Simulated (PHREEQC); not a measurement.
PHREEQC input (ion-association model, wateq4f.dat):

```
SOLUTION 1
  temp 80
  units mol/kgw
  pH 7 charge
  Cs 0.0012
  Al 0.00048
  Na 0.00048
  C(4) 0.084
  K 0.168
END
```

Output (species under 1e-12 mol/kgw left out):

```
Initial solution 1.

-----------------------------Solution composition------------------------------

	Elements           Molality       Moles

	Al                4.800e-04   4.800e-04
	C(4)              8.400e-02   8.400e-02
	Cs                1.200e-03   1.200e-03
	K                 1.680e-01   1.680e-01
	Na                4.800e-04   4.800e-04

----------------------------Description of solution----------------------------

                                       pH  =  10.513      Charge balance
                                       pe  =   4.000
                        Activity of water  =   0.995
                 Ionic strength (mol/kgw)  =   2.422e-01
                       Mass of water (kg)  =   1.000e+00
                 Total alkalinity (eq/kg)  =   1.711e-01
                       Total CO2 (mol/kg)  =   8.400e-02
                       Temperature (°C)  =  80.00
                  Electrical balance (eq)  =  -1.136e-13
 Percent error, 100*(Cat-|An|)/(Cat+|An|)  =  -0.00
                               Iterations  =  10
                                  Total H  = 1.110370e+02
                                  Total O  = 5.577207e+01

----------------------------Distribution of species----------------------------

                                               Log       Log       Log    mole V
   Species          Molality    Activity  Molality  Activity     Gamma  cm³/mol

   OH-             1.194e-02   7.930e-03    -1.923    -2.101    -0.178     (0)
   H+              3.974e-11   3.067e-11   -10.401   -10.513    -0.113      0.00
   H2O             5.551e+01   9.955e-01     1.744    -0.002     0.000     18.54
Al            4.800e-04
   Al(OH)4-        4.800e-04   3.315e-04    -3.319    -3.479    -0.161     (0)
   Al(OH)3         1.228e-09   1.298e-09    -8.911    -8.887     0.024     (0)
C(4)          8.400e-02
   CO3-2           7.289e-02   1.864e-02    -1.137    -1.729    -0.592     (0)
   HCO3-           1.074e-02   7.635e-03    -1.969    -2.117    -0.148     (0)
   NaCO3-          3.752e-04   2.668e-04    -3.426    -3.574    -0.148     (0)
   CO2             4.847e-07   5.125e-07    -6.315    -6.290     0.024     (0)
   NaHCO3          3.000e-07   3.172e-07    -6.523    -6.499     0.024     (0)
Cs            1.200e-03
   Cs+             1.200e-03   8.557e-04    -2.921    -3.068    -0.147     (0)
K             1.680e-01
   K+              1.680e-01   1.125e-01    -0.775    -0.949    -0.174     (0)
Na            4.800e-04
   NaCO3-          3.752e-04   2.668e-04    -3.426    -3.574    -0.148     (0)
   Na+             1.045e-04   7.389e-05    -3.981    -4.131    -0.151     (0)
   NaHCO3          3.000e-07   3.172e-07    -6.523    -6.499     0.024     (0)

------------------------------Saturation indices-------------------------------

  Phase               SI** log IAP   log K(353 K,   1 atm)

  Al(OH)3(a)       -3.84      3.93    7.77  Al(OH)3
  Boehmite         -1.43      3.94    5.37  AlOOH
  CO2(g)           -4.39     -6.29   -1.90  CO2
  Diaspore         -0.13      3.94    4.06  AlOOH
  Gibbsite         -1.57      3.93    5.51  Al(OH)3
  H2(g)           -29.03    -32.38   -3.35  H2
  H2O(g)           -0.31     -0.00    0.31  H2O
  Nahcolite        -6.13     -6.25   -0.12  NaHCO3
  Natron          -10.50    -10.01    0.49  Na2CO3:10H2O
  O2(g)            -9.54    -12.64   -3.11  O2
  Thermonatrite    -9.80     -9.99   -0.19  Na2CO3:H2O
  Trona           -13.40    -16.24   -2.85  NaHCO3:Na2CO3:2H2O

**For a gas, SI = log10(fugacity). Fugacity = pressure * phi / 1 atm.
  For ideal gases, phi = 1.
```

This is a speciation only: nothing precipitates in the calculation. Away from 25 °C the constants follow the database's enthalpies or fits; those with neither stay at their 25 °C values. Rows of some solids may be left out of the saturation table. The pe isn't typed and stays at its default of 4, so the indices of metals, sulfur and redox gases mean little. Solids whose constants lack an enthalpy keep their 25 °C log K in the table.
